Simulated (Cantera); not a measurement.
Charge: 1 mol SiO2, 0.0059 mol C, 0.011 mol H2.

These are equilibrium values from Cantera (NASA tables, ideal gas, pure condensed phases), not measurements of a reactor. Candidate condensed phases: C, C6H6, C7H8, C8H18, H2O, Si, SiC, SiO2; 123 gas species. Mutual solubility and eutectic melting of coexisting phases are not modelled. The tables hold silica as quartz up to 1696 K and as liquid above; real silica turns to tridymite and cristobalite and melts near 1996 K. Kinetics and transport are ignored.

Stable condensed phases, one row left out:

```
T in °C \ P in Pa
               1      10     100    1000   10000  100000 1000000
   2202        A       A       A       B       B       B       B
   2152        A       A       A       B       B       B       B
   2102        A       A       A       B       B       B       B
   2052        A       A       A       B       B       B       B
   2002        A       A       B       B       B       B       B
   1952        A       A       B       B       B       B       C
   1902        A       A       B       B       B       B       C
   1852        A       B       B       B       B       B       C
   1802        A       B       B       B       B       B       C
   1752        A       B       B       B       B       B       C
   1702        A       B       B       B       B       C       C
   1602        B       B       B       B       B       C       D
```

A: gas only; B: SiO2; C: SiC + SiO2; D: C + SiC + SiO2.

### Question
Give the row for 1652 °C.

### Answer
1: SiO2; 10: SiO2; 100: SiO2; 1000: SiO2; 10000: SiO2; 100000: SiC + SiO2; 1000000: SiC + SiO2.
